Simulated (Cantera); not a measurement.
A closed system holds: 1 mol C₂H₄, 0.013 mol O₂, 12 mol N₂, equilibrated at 2948 K and 1.70 mbar.

Method: chemical equilibrium by Gibbs-energy minimisation in Cantera with the NASA 1993 tables (ideal gas, pure condensed phases). Candidate condensed phases: C, C₆H₆, C₇H₈, C₈H₁₈, H₂O; 136 gas species. Rates play no part.

Base state: N₂ 0.700, H 0.222, CN 0.0285, C₃ 0.0207, C 0.0105, HCN 0.00608, H₂ 0.00465, C₂ 0.00357 (mole fractions); condensed: gas only.

Problem. What changes in the equilibrium state with this change: N₂ from 12 to 0.18 mol?

Solution. 
| species | before | after |
|---|---|---|
| H | 0.222 | 0.749 |
| C₃ | 0.0207 | 0.104 |
| H₂ | 0.00465 | 0.0529 |
| N₂ | 0.700 | 0.0300 |
| C₂ | 0.00357 | 0.0105 |
| CN | 0.0285 | 0.0101 |
| C | 0.0105 | 0.0180 |
| C₄H₂ | 6.40e-7 | 6.28e-5 |
| C₂H₂ (acetylene) | 8.45e-5 | 0.00282 |
| C(graphite), mol | 0 | 0.151 |
